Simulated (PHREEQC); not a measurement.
PHREEQC input (ion-association model, phreeqc.dat):

```
SOLUTION 1
  temp 20
  units mmol/kgw
  pH 7 charge
  N(5) 0.71
  Cl 1.44
  Fe(3) 0.14
  Mg 0.51
  C(4) 1 CO2(g) -3.4
END
```

Output:

```
Initial solution 1.

-----------------------------Solution composition------------------------------

	Elements           Molality       Moles

	C(4)              1.559e-05   1.559e-05  Equilibrium with CO2(g)
	Cl                1.440e-03   1.440e-03
	Fe(3)             1.400e-04   1.400e-04
	Mg                5.100e-04   5.100e-04
	N(5)              7.100e-04   7.100e-04

----------------------------Description of solution----------------------------

                                       pH  =   3.091      Charge balance
                                       pe  =   4.000
    Specific Conductance (µS/cm,  20°C)  = 436
                        Density (g/cm³)  =   0.99829
                               Volume (L)  =   1.00184
                        Activity of water  =   1.000
                 Ionic strength (mol/kgw)  =   2.815e-03
                       Mass of water (kg)  =   1.000e+00
                 Total alkalinity (eq/kg)  =  -9.900e-04
                       Total CO2 (mol/kg)  =   1.559e-05
                       Temperature (°C)  =  20.00
                  Electrical balance (eq)  =   1.943e-12
 Percent error, 100*(Cat-|An|)/(Cat+|An|)  =   0.00
                               Iterations  =  10
                                  Total H  = 1.110134e+02
                                  Total O  = 5.550852e+01

----------------------------Distribution of species----------------------------

                                               Log       Log       Log    mole V
   Species          Molality    Activity  Molality  Activity     Gamma  cm³/mol

   H+              8.555e-04   8.110e-04    -3.068    -3.091    -0.023      0.00
   OH-             8.947e-12   8.440e-12   -11.048   -11.074    -0.025     -4.31
   H2O             5.551e+01   9.999e-01     1.744    -0.000     0.000     18.05
C(4)          1.559e-05
   CO2             1.558e-05   1.559e-05    -4.807    -4.807     0.000     34.19
   HCO3-           8.444e-09   7.980e-09    -8.073    -8.098    -0.025     24.30
   MgHCO3+         3.953e-11   3.731e-11   -10.403   -10.428    -0.025      5.34
   (CO2)2          3.763e-12   3.765e-12   -11.424   -11.424     0.000     68.37
   CO3-2           5.194e-16   4.144e-16   -15.284   -15.383    -0.098     -5.66
   MgCO3           1.491e-16   1.492e-16   -15.826   -15.826     0.000    -17.08
Cl            1.440e-03
   Cl-             1.439e-03   1.358e-03    -2.842    -2.867    -0.025     17.93
   FeCl+2          5.456e-07   4.346e-07    -6.263    -6.362    -0.099     (0)
   FeCl2+          3.280e-09   3.098e-09    -8.484    -8.509    -0.025     (0)
   FeCl3           4.206e-13   4.209e-13   -12.376   -12.376     0.000     (0)
Fe(3)         1.400e-04
   FeOH+2          9.222e-05   7.346e-05    -4.035    -4.134    -0.099     (0)
   Fe(OH)2+        2.617e-05   2.473e-05    -4.582    -4.607    -0.025     (0)
   Fe+3            2.014e-05   1.245e-05    -4.696    -4.905    -0.209     (0)
   FeCl+2          5.456e-07   4.346e-07    -6.263    -6.362    -0.099     (0)
   Fe2(OH)2+4      4.511e-07   1.792e-07    -6.346    -6.747    -0.401     (0)
   Fe3(OH)4+5      6.264e-09   1.481e-09    -8.203    -8.830    -0.626     (0)
   FeCl2+          3.280e-09   3.098e-09    -8.484    -8.509    -0.025     (0)
   Fe(OH)3         3.145e-09   3.147e-09    -8.502    -8.502     0.000     (0)
   FeCl3           4.206e-13   4.209e-13   -12.376   -12.376     0.000     (0)
   Fe(OH)4-        3.053e-15   2.885e-15   -14.515   -14.540    -0.025     (0)
H(0)          9.790e-18
   H2              4.895e-18   4.898e-18   -17.310   -17.310     0.000     28.61
Mg            5.100e-04
   Mg+2            5.100e-04   4.075e-04    -3.292    -3.390    -0.097    -21.57
   MgHCO3+         3.953e-11   3.731e-11   -10.403   -10.428    -0.025      5.34
   MgOH+           1.218e-12   1.153e-12   -11.914   -11.938    -0.024     (0)
   MgCO3           1.491e-16   1.492e-16   -15.826   -15.826     0.000    -17.08
N(5)          7.100e-04
   NO3-            7.100e-04   6.695e-04    -3.149    -3.174    -0.026     29.00
O(0)          0.000e+00
   O2              0.000e+00   0.000e+00   -59.402   -59.401     0.000     29.98

------------------------------Saturation indices-------------------------------

  Phase               SI** log IAP   log K(293 K,   1 atm)

  CO2(g)           -3.40     -4.81   -1.41  CO2	 Pressure   0.0 atm, phi 1.000
  Fe(OH)3(a)       -0.52      4.37    4.89  Fe(OH)3
  Goethite          5.19      4.37   -0.82  FeOOH
  H2(g)           -14.22    -17.31   -3.09  H2
  H2O(g)           -1.63     -0.00    1.63  H2O
  Hematite         12.36      8.74   -3.62  Fe2O3
  O2(g)           -56.55    -59.40   -2.85  O2

**For a gas, SI = log10(fugacity). Fugacity = pressure * phi / 1 atm.
  For ideal gases, phi = 1.
```

This is a speciation only: nothing precipitates in the calculation. The solution is supersaturated, for example in Hematite (slow to form), Goethite (slow to form), so a real one may precipitate; this is no full list. Rows of some solids may be left out of the saturation table. The pe isn't typed and stays at its default of 4, so the indices of metals, sulfur and redox gases mean little. The printed conductance leaves out ions that have no diffusion coefficient in the database.
